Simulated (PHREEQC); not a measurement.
Part of a PHREEQC output (ion-association model, phreeqc.dat) (species under 1e-09 mol/kgw left out):

```
Initial solution 1.

-----------------------------Solution composition------------------------------

	Elements           Molality       Moles

	Cl                2.900e-03   2.900e-03
	Na                2.900e-03   2.900e-03
	S(6)              3.800e-02   3.800e-02

----------------------------Description of solution----------------------------

                                       pH  =   1.375      Charge balance
                                       pe  =   4.000
    Specific Conductance (µS/cm,  25°C)  = 17832
                        Density (g/cm³)  =   0.99965
                               Volume (L)  =   1.00425
                        Activity of water  =   0.998
                 Ionic strength (mol/kgw)  =   6.479e-02
                       Mass of water (kg)  =   1.000e+00
                 Total alkalinity (eq/kg)  =  -7.600e-02
                       Temperature (°C)  =  25.00
                  Electrical balance (eq)  =   5.254e-14
 Percent error, 100*(Cat-|An|)/(Cat+|An|)  =   0.00
                               Iterations  =   9
                                  Total H  = 1.110884e+02
                                  Total O  = 5.565822e+01

----------------------------Distribution of species----------------------------

                                               Log       Log       Log    mole V
   Species          Molality    Activity  Molality  Activity     Gamma  cm³/mol

   H+              5.002e-02   4.217e-02    -1.301    -1.375    -0.074      0.00
   H2O             5.551e+01   9.984e-01     1.744    -0.001     0.000     18.07
Cl            2.900e-03
   Cl-             2.900e-03   2.312e-03    -2.538    -2.636    -0.098     18.28
Na            2.900e-03
   Na+             2.828e-03   2.291e-03    -2.549    -2.640    -0.091     -1.17
   NaSO4-          7.207e-05   5.866e-05    -4.142    -4.232    -0.089     15.73
S(6)          3.800e-02
   HSO4-           2.598e-02   2.095e-02    -1.585    -1.679    -0.094     40.48
   SO4-2           1.194e-02   5.109e-03    -1.923    -2.292    -0.369     15.35
   NaSO4-          7.207e-05   5.866e-05    -4.142    -4.232    -0.089     15.73

------------------------------Saturation indices-------------------------------

  Phase               SI** log IAP   log K(298 K,   1 atm)

  H2(g)           -10.80    -13.90   -3.10  H2
  H2O(g)           -1.50     -0.00    1.50  H2O
  Halite           -6.85     -5.28    1.57  NaCl
  O2(g)           -61.69    -64.58   -2.89  O2

**For a gas, SI = log10(fugacity). Fugacity = pressure * phi / 1 atm.
  For ideal gases, phi = 1.
```

Problem. What share of the Na does its main species hold, and what mean charge does dissolved Na carry?

Solution. Na+ holds 98 % of the Na; over all its species the charge per Na is 0.95.

No solid was allowed to form. Rows of some solids may be left out of the saturation table. The pe isn't typed and stays at its default of 4, so the indices of metals, sulfur and redox gases mean little.
